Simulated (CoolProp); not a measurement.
A single-stage vapour-compression cycle with the fluid: evaporating at 228.15 K (dew point), condensing at 260.15 K (bubble point), superheat 0 K, subcooling 5 K, compressor efficiency 0.9, no pressure losses. The same conditions are run with several fluids, on thermodynamics alone (safety and materials aside).

Values from CoolProp's reference Helmholtz-energy equation of state of each fluid (1-butene: Lemmon 2005; CH3F (R41): Lemmon 2006; hydrogen sulfide: Lemmon 2006; R13: Platzer 1990; R22: Kamei 1995; R1234ze(E): Thol 2016). The equations of Platzer and Polt are older, rougher fits.

Question: Rank 1-butene, CH3F (R41), hydrogen sulfide, R13, R22, R1234ze(E) by cooling COP, highest first.

Answer: 1-butene (5.97), R1234ze(E) (5.89), R22 (5.85), hydrogen sulfide (5.71), CH3F (R41) (5.55), R13 (5.42)

```csv
fluid,pressure ratio,discharge temperature (K),refrigerating effect (kJ/kg),volumetric capacity (kJ/m³)
1-butene,4.67,276.3,371,184
CH3F (R41),2.97,298.7,375,3590
hydrogen sulfide,3.33,315.6,473,1840
R13,2.77,273.0,101,3210
R22,3.84,290.9,206,805
R1234ze(E),4.67,268.5,176,300
```
